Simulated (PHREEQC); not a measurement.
Part of a PHREEQC output (ion-association model, phreeqc.dat) (species under 1e-09 mol/kgw left out):

```
Initial solution 1.

-----------------------------Solution composition------------------------------

	Elements           Molality       Moles

	Cl                3.000e-02   3.000e-02
	K                 3.000e-02   3.000e-02
	Na                7.270e-02   7.270e-02
	S(6)              7.200e-02   7.200e-02

----------------------------Description of solution----------------------------

                                       pH  =   1.544      Charge balance
                                       pe  =   4.000
    Specific Conductance (µS/cm,  25°C)  = 20977
                        Density (g/cm³)  =   1.00509
                               Volume (L)  =   1.00578
                        Activity of water  =   0.996
                 Ionic strength (mol/kgw)  =   1.639e-01
                       Mass of water (kg)  =   1.000e+00
                 Total alkalinity (eq/kg)  =  -7.130e-02
                       Temperature (°C)  =  25.00
                  Electrical balance (eq)  =   2.588e-15
 Percent error, 100*(Cat-|An|)/(Cat+|An|)  =   0.00
                               Iterations  =   9
                                  Total H  = 1.110837e+02
                                  Total O  = 5.579422e+01

----------------------------Distribution of species----------------------------

                                               Log       Log       Log    mole V
   Species          Molality    Activity  Molality  Activity     Gamma  cm³/mol

   H+              3.549e-02   2.858e-02    -1.450    -1.544    -0.094      0.00
   H2O             5.551e+01   9.960e-01     1.744    -0.002     0.000     18.07
Cl            3.000e-02
   Cl-             3.000e-02   2.191e-02    -1.523    -1.659    -0.136     18.42
K             3.000e-02
   K+              2.815e-02   2.047e-02    -1.550    -1.689    -0.138      9.31
   KSO4-           1.846e-03   1.400e-03    -2.734    -2.854    -0.120     34.46
Na            7.270e-02
   Na+             6.932e-02   5.253e-02    -1.159    -1.280    -0.120     -0.98
   NaSO4-          3.379e-03   2.562e-03    -2.471    -2.591    -0.120     17.15
S(6)          7.200e-02
   HSO4-           3.581e-02   2.705e-02    -1.446    -1.568    -0.122     40.62
   SO4-2           3.096e-02   9.732e-03    -1.509    -2.012    -0.503     15.92
   NaSO4-          3.379e-03   2.562e-03    -2.471    -2.591    -0.120     17.15
   KSO4-           1.846e-03   1.400e-03    -2.734    -2.854    -0.120     34.46

------------------------------Saturation indices-------------------------------

  Phase               SI** log IAP   log K(298 K,   1 atm)

  H2(g)           -11.14    -14.24   -3.10  H2
  H2O(g)           -1.50     -0.00    1.50  H2O
  Halite           -4.51     -2.94    1.57  NaCl
  O2(g)           -61.02    -63.91   -2.89  O2
  Sylvite          -4.25     -3.35    0.90  KCl

**For a gas, SI = log10(fugacity). Fugacity = pressure * phi / 1 atm.
  For ideal gases, phi = 1.
```

Q: What share of the K does its main species hold, and what mean charge does dissolved K carry?

A: K+ holds 94 % of the K; over all its species the charge per K is 0.88.

No solid was allowed to form. Rows of some solids may be left out of the saturation table. The pe isn't typed and stays at its default of 4, so the indices of metals, sulfur and redox gases mean little.
